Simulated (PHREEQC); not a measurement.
PHREEQC input (ion-association model, phreeqc.dat):

```
SOLUTION 1
  temp 70
  units mol/kgw
  pH 7 charge
  S(6) 0.16365
  Mn(2) 0.0032
  Na 0.0009
END
```

Output (species under 1e-08 mol/kgw left out):

```
Initial solution 1.

-----------------------------Solution composition------------------------------

	Elements           Molality       Moles

	Mn(2)             3.200e-03   3.200e-03
	Na                9.000e-04   9.000e-04
	S(6)              1.636e-01   1.636e-01

----------------------------Description of solution----------------------------

                                       pH  =   0.881      Charge balance
                                       pe  =   4.000
    Specific Conductance (µS/cm,  70°C)  = 116191
                        Density (g/cm³)  =   0.98732
                               Volume (L)  =   1.02929
                        Activity of water  =   0.994
                 Ionic strength (mol/kgw)  =   1.860e-01
                       Mass of water (kg)  =   1.000e+00
                 Total alkalinity (eq/kg)  =  -3.200e-01
                       Temperature (°C)  =  70.00
                  Electrical balance (eq)  =   3.677e-13
 Percent error, 100*(Cat-|An|)/(Cat+|An|)  =   0.00
                               Iterations  =   9
                                  Total H  = 1.113324e+02
                                  Total O  = 5.616082e+01

----------------------------Distribution of species----------------------------

                                               Log       Log       Log    mole V
   Species          Molality    Activity  Molality  Activity     Gamma  cm³/mol

   H+              1.675e-01   1.317e-01    -0.776    -0.881    -0.104      0.00
   H2O             5.551e+01   9.943e-01     1.744    -0.002     0.000     18.43
Mn(2)         3.200e-03
   Mn+2            2.445e-03   7.474e-04    -2.612    -3.126    -0.515    -17.96
   MnSO4           7.547e-04   7.877e-04    -3.122    -3.104     0.019     10.44
Na            9.000e-04
   Na+             8.841e-04   6.464e-04    -3.054    -3.189    -0.136      0.40
   NaSO4-          1.592e-05   1.167e-05    -4.798    -4.933    -0.135     14.59
S(6)          1.636e-01
   HSO4-           1.525e-01   1.113e-01    -0.817    -0.954    -0.137     41.93
   SO4-2           1.034e-02   2.811e-03    -1.986    -2.551    -0.566     17.94
   MnSO4           7.547e-04   7.877e-04    -3.122    -3.104     0.019     10.44
   NaSO4-          1.592e-05   1.167e-05    -4.798    -4.933    -0.135     14.59

------------------------------Saturation indices-------------------------------

  Phase               SI** log IAP   log K(343 K,   1 atm)

  H2(g)            -9.94    -13.08   -3.14  H2
  H2O(g)           -0.52     -0.00    0.51  H2O
  Hausmannite     -45.70      5.65   51.36  Mn3O4
  Manganite       -21.83      3.51   25.34  MnOOH
  O2(g)           -50.52    -53.61   -3.09  O2
  Pyrochroite     -16.57     -1.37   15.20  Mn(OH)2
  Pyrolusite      -26.73      8.39   35.12  MnO2:H2O

**For a gas, SI = log10(fugacity). Fugacity = pressure * phi / 1 atm.
  For ideal gases, phi = 1.
```

No solid was allowed to form. Species that the database lacks are ignored. Constants without temperature data keep their 25 °C values here. Rows of some solids may be left out of the saturation table. The pe isn't typed and stays at its default of 4, so the indices of metals, sulfur and redox gases mean little. Solids whose constants lack an enthalpy keep their 25 °C log K in the table.
